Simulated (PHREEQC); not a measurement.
# City or well water: an equilibrium model

A made-up water analysis in mg/L, 25 °C, pH 6.73, pe 0.9:

```csv
constituent,mg/L
Na,83.5
K,103
Ca,73.3
Mg,6.69
Cl,9.96
S(6) as SO4,54.9
Alkalinity as HCO3,517
Sr,2.78
Ba,2.75
N(-3) as NH4,0.152
```

Valence states are taken as typed.

All values are PHREEQC results (ion-association model, phreeqc.dat), not measurements.

This is a speciation only: nothing precipitates in the calculation.

Question: Estimate the specific conductance, charge-balance error.

Answer: specific conductance 973 µS/cm; charge-balance error 3.5 %.

Question: In which forms is Mg present?

Answer: Mg+2 90 %, MgHCO3+ 5.7 %, MgSO4 4.3 % of the Mg.

Examples of supersaturated solids here: Barite. Others may be too. Species that the database lacks are ignored.
